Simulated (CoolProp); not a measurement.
Diethyl ether at 293.15 K and 0.547 MPa is throttled through a valve to 0.1 MPa with no heat exchange. Each further row changes one setting.

Values from CoolProp's reference Helmholtz-energy equation of state, Thol 2014.

| case | temperature change (K) | final phase | final density (kg/m³) |
|---|---|---|---|
| as stated | +0.1 | liquid | 713 |
| outlet pressure 0.03 MPa | [?] | [?] | [?] |
| outlet pressure 0.13 MPa | +0.1 | liquid | 713 |

### Question
Fill in the missing entries.

### Answer

- outlet pressure 0.03 MPa, temperature change (K): -15.8
- outlet pressure 0.03 MPa, final phase: two-phase, vapour fraction 0.096
- outlet pressure 0.03 MPa, final density (kg/m³): 10.2
